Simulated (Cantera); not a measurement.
Charge: 1 mol Cu, 0.3 mol O2, 110 mol N2.

Method: chemical equilibrium by Gibbs-energy minimisation in Cantera with the NASA 1993 tables (ideal gas, pure condensed phases). Candidate condensed phases: Cu, CuO, Cu2O; 12 gas species. Each liquid is taken as pure. Mutual solubility and eutectic melting of coexisting phases are not modelled. Rates play no part.

Problem. What condenses at these points (T in K, P in Pa): (1025, 3000000); (1025, 10); (1825, 45000); (1625, 3000000); (1425, 10); (1225, 10); (1325, 82); (1125, 670)?

Solution. 
| T (K) | P in Pa | condensed phases | Cu condensed (%) |
|---|---|---|---|
| 1025 | 3000000 | CuO + Cu2O | 100.0 |
| 1025 | 10 | Cu2O | 100.0 |
| 1825 | 45000 | Cu | 82.2 |
| 1625 | 3000000 | Cu2O | 100.0 |
| 1425 | 10 | gas only | 0.0 |
| 1225 | 10 | Cu + Cu2O | 97.3 |
| 1325 | 82 | Cu + Cu2O | 96.2 |
| 1125 | 670 | Cu2O | 100.0 |
